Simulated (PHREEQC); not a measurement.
0.018 g of hydrous ferric oxide (600 m²/g; 0.2 weak and 0.005 strong sites per Fe, Dzombak-Morel constants, diffuse double layer) in 1 kg of water with 0.005 mol/kgw of an inert sodium salt and 7.1e-05 mmol/kgw CdCl2, at 25 °C; the pH is set by adding NaOH or the inert anion's acid. Oxygen is held at 0.21 atm. The system is closed to CO2. No solid was allowed to form.

All values are PHREEQC results (ion-association model, wateq4f.dat), not measurements.

Q: Predict Cd sorbed (%), surface charge σ (C/m²) at pH = 7, 7.5, 8.5.

A: 
```json
[
 {"pH": "7", "Cd sorbed (%)": "59.6", "surface charge σ (C/m²)": "0.013"},
 {"pH": "7.5", "Cd sorbed (%)": "93.0", "surface charge σ (C/m²)": "0.006"},
 {"pH": "8.5", "Cd sorbed (%)": "99.9", "surface charge σ (C/m²)": "-0.004"}
]
```

Complexes and solids missing from the database can't appear. The oxide is taken as insoluble; below pH 4 it would dissolve.
